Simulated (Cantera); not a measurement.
Charge: 1 mol Si3N4, 2.9 mol H2O, 1.7 mol N2.

Equilibrium computed with Cantera from the NASA thermochemical tables; the gas is ideal and each condensed phase is pure. Candidate condensed phases: H2O, Si, SiO2, Si2N2O, Si3N4; 35 gas species. Mutual solubility and eutectic melting of coexisting phases are not modelled. The tables hold silica as quartz up to 1696 K and as liquid above; real silica turns to tridymite and cristobalite and melts near 1996 K. Gases not in the tables: Si(OH)4. Kinetics and transport are ignored.

Stable condensed phases, one row left out:

```
T in K \ P in Pa
              1    6.8     46    320   2200  15000 100000
   2050       A      A      A      A      B      B      C
   1950       A      A      A      B      B      D      C
   1850       A      A      A      B      D      C      C
   1650       A      B      D      C      C      C      C
   1550       B      D      D      C      C      C      C
   1450       D      C      C      C      C      C      C
   1350       C      C      C      C      C      C      C
   1250       C      C      C      C      C      C      C
   1150       C      C      C      C      C      C      C
   1050       C      C      C      C      C      C      C
    950       C      C      C      C      C      C      C
    850       C      C      C      C      C      C      C
```

A: gas only; B: Si; C: SiO2 + Si2N2O; D: Si2N2O.

**Question.** Give the row for 1750 K.

**Answer.** 1: gas only; 6.8: gas only; 46: Si; 320: Si2N2O; 2200: SiO2 + Si2N2O; 15000: SiO2 + Si2N2O; 100000: SiO2 + Si2N2O.
